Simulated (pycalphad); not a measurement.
An equivalent pycalphad script:

```python
from pycalphad import Database, equilibrium, calculate, variables as v
import numpy as np
db = Database('COST507.tdb')
comps = ['MG', 'SI', 'CU', 'VA']
phases = ['BCC_A2', 'CU19SI6_ETA', 'CU33SI7_DELTA', 'CU4SI_EPSILON', 'CU56SI11_GAMMA', 'CUMG2', 'CUMGSI_SIGMA', 'CUMGSI_TAU', 'DIAMOND_A4', 'FCC_A1', 'HCP_A3', 'LAVES_C15', 'LIQUID', 'MG2SI']
eq = equilibrium(db, comps, phases, {v.X('SI'): 0.0134, v.X('CU'): 0.0192, v.T: np.arange(1650, 349, -40), v.P: 101325, v.N: 1}, output=['HM', 'SM'])
```

Computed with pycalphad from the COST 507 light-alloy database (1999), at 1 atm. No gas phase is included, though pure Mg would boil below 1650 K. These are 1990s assessments: newer ones move some temperatures and phases. Amounts are mole fractions of atoms. Diffusion is slow at the low end, where real alloys seldom reach equilibrium.

Results at three of the temperatures:

```
T = 1650.00 K, P = 101325 Pa, N = 1 mol of atoms
G = -105127 J/mol, H = 50291 J/mol, S = 94.19 J/(mol K)  (SER reference)
chemical potentials (J/mol): Mg -102992, Si -162214, Cu -172888
phase             fraction      x(Mg)      x(Si)      x(Cu)
LIQUID              1.0000     0.9674     0.0134     0.0192
```

```
T = 650.00 K, P = 101325 Pa, N = 1 mol of atoms
G = -26468 J/mol, H = 7987 J/mol, S = 53.01 J/(mol K)  (SER reference)
chemical potentials (J/mol): Mg -25275, Si -74774, Cu -52882
phase             fraction      x(Mg)      x(Si)      x(Cu)
HCP_A3              0.9025     0.9999   8.08e-08   0.000122
CUMG2               0.0573     0.6667       none     0.3333
MG2SI               0.0402     0.6667     0.3333       none
```

```
T = 490.00 K, P = 101325 Pa, N = 1 mol of atoms
G = -18590 J/mol, H = 3547 J/mol, S = 45.18 J/(mol K)  (SER reference)
chemical potentials (J/mol): Mg -17331, Si -71315, Cu -45242
phase             fraction      x(Mg)      x(Si)      x(Cu)
HCP_A3              0.9022     1.0000   1.13e-10   5.38e-06
CUMG2               0.0576     0.6667       none     0.3333
MG2SI               0.0402     0.6667     0.3333       none
```

Changes of the phase set, refined by bisection:

```tsv
T (K)	phases above	phases below
897.9	liquid	hcp + liquid
896.0	hcp + liquid	hcp + liquid + MG2SI
751.5	hcp + liquid + MG2SI	CUMG2 + hcp + MG2SI
```

Database names, with the compositions (at.%) that they take in these runs: MG2SI: Mg 67 Si 33; CUMG2: Mg 67 Cu 33. HCP_A3 is hcp. An entry "none" or "no" means that the model of the phase leaves that element out.
